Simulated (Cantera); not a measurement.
Input: 1 mol Fe₂O₃, 0.46 mol SO₂, 3.6 mol N₂.

Cantera equilibrium calculation (NASA polynomials, part measured and part estimated; ideal gas, pure solids and liquids). Candidate condensed phases: Fe, FeO, FeS, FeSO₄, FeS₂, Fe₂O₃, Fe₂(SO₄)₃, Fe₃O₄, S; 19 gas species. Mutual solubility and eutectic melting of coexisting phases are not modelled. Kinetics and transport are ignored.

Stable condensed phases, one row left out:

```
T in K \ P in Pa
            1000    3000    8800   26000   77000  230000  680000 2000000
   1773        A       A       A       A       A       A       A       A
   1673        A       A       A       A       A       A       B       B
   1573        A       A       A       A       A       B       B       B
   1473        A       A       B       B       B       B       B       B
   1273        B       B       B       B       B       B       B       B
   1173        B       B       B       B       B       B       B       B
   1073        C       C       C       C       C       C       C       C
    973        C       C       C       C       C       C       C       C
    873        C       C       C       C       C       C       C       C
    773        C       C       C       C       C       C       C       C
    673        C       C       C       C       C       C       C       D
```

A: Fe₃O₄; B: Fe₂O₃ + Fe₃O₄; C: Fe₂O₃; D: FeSO₄ + FeS₂ + Fe₂O₃.

Give the row for 1373 K.

1000: Fe₂O₃ + Fe₃O₄; 3000: Fe₂O₃ + Fe₃O₄; 8800: Fe₂O₃ + Fe₃O₄; 26000: Fe₂O₃ + Fe₃O₄; 77000: Fe₂O₃ + Fe₃O₄; 230000: Fe₂O₃ + Fe₃O₄; 680000: Fe₂O₃ + Fe₃O₄; 2000000: Fe₂O₃ + Fe₃O₄.
